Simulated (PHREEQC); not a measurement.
0.025 g of hydrous ferric oxide (600 m²/g; 0.2 weak and 0.005 strong sites per Fe, Dzombak-Morel constants, diffuse double layer) in 1 kg of water with 0.1 mol/kgw of an inert sodium salt and 2.9e-07 mol CdCl2, at 25 °C; the pH is set by adding NaOH or the inert anion's acid. Oxygen alone is held at its pressure in air (log pO2 = -0.68). No CO2 enters from the air. Precipitation was switched off in this run.

Computed with PHREEQC (ion-association model, wateq4f.dat).

| pH | Cd sorbed (%) | surface charge σ (C/m²) | surface potential ψ (mV) |
|---|---|---|---|
| 4 | 0.0 | 0.321 | 147 |
| 4.67 | 0.0 | 0.253 | 135 |
| 5.33 | 0.2 | 0.177 | 116 |
| 6 | 2.6 | 0.111 | ? |
| 6.67 | 27.1 | 0.063 | 67 |
| 7.33 | 83.0 | 0.030 | ? |
| 8.67 | 99.9 | -0.020 | -27 |
| 9.33 | 100.0 | -0.050 | -57 |
| 10 | 100.0 | -0.093 | -85 |
| 10.67 | 100.0 | ? | ? |
| 11.33 | 100.0 | -0.227 | ? |
| 12 | 100.0 | -0.304 | -141 |

Problem. Complete the blanks.

Solution. 
- 6, surface potential ψ (mV): 93
- 7.33, surface potential ψ (mV): 38
- 10.67, surface charge σ (C/m²): -0.153
- 10.67, surface potential ψ (mV): -109
- 11.33, surface potential ψ (mV): -128
